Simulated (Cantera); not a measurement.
A closed system holds: 1 mol Ti(OiPr)4, 190 mol H2, 0.25 mol N2.

Cantera equilibrium calculation (NASA polynomials, part measured and part estimated; ideal gas, pure solids and liquids). Candidate condensed phases: C, C6H6, C7H8, C8H18, H2O, Ti, TiC, TiN, TiO, TiO2, Ti2O3, Ti3O5, Ti4O7; 139 gas species. The feed counts by its element totals alone. Mutual solubility and eutectic melting of coexisting phases are not modelled. TiN, TiC: taken at fixed stoichiometry. Condensed phases not in the tables: Magnéli phases beyond Ti4O7, solid solutions among these carbides, nitrides and lower oxides. Rates play no part.

Q: What condenses at these points (T in K, P in Pa): (1223, 32000); (1523, 32000); (1823, 100000); (1148, 10000); (1373, 10); (1373, 100000); (1148, 100000); (1148, 32)?

A: 
```
T (K)  P in Pa  condensed phases  Ti condensed (%)
-----  -------  ----------------  ----------------
1223     32000   C + TiN + Ti3O5             100.0
1523     32000           C + TiC             100.0
1823    100000           C + TiC             100.0
1148     10000         C + Ti3O5             100.0
1373        10           C + TiC             100.0
1373    100000     C + TiC + TiN             100.0
1148    100000         C + Ti4O7             100.0
1148        32           C + TiC             100.0
```
